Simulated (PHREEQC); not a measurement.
Predominance of Fe at 25 °C: total Fe 0.0002 mol/kgw, in an inert sodium salt; pH is set by adding NaOH or an inert acid, and the ionic strength runs from 0.0017 to 0.53 mol/kgw over the map. No CO2 enters from the air. The second axis is log10 of total S(6) in mol/kgw; Fe is present as Fe(3), under 0.21 atm of O2. Only these solids could form: Hematite, Jarosite-Na.  Each point names the form that holds most of the Fe.

All values are PHREEQC results (ion-association model, wateq4f.dat), not measurements.

```
log total S(6) | pH from 1 to 9 in steps of 0.67
  -0.9 | baaaaaaaaaaaa
 -1.32 | baaaaaaaaaaaa
 -1.73 | baaaaaaaaaaaa
 -2.15 | caaaaaaaaaaaa
 -2.57 | aaaaaaaaaaaaa
 -2.98 | aaaaaaaaaaaaa
  -3.4 | aaaaaaaaaaaaa
 -3.82 | aaaaaaaaaaaaa
 -4.23 | aaaaaaaaaaaaa
 -4.65 | aaaaaaaaaaaaa
 -5.07 | aaaaaaaaaaaaa
 -5.48 | aaaaaaaaaaaaa
  -5.9 | aaaaaaaaaaaaa
```

Key: a = Hematite (solid), b = FeSO4+, c = Fe+3.

Phases and species missing from the database can't appear, and slow reactions may keep a real system off this map.
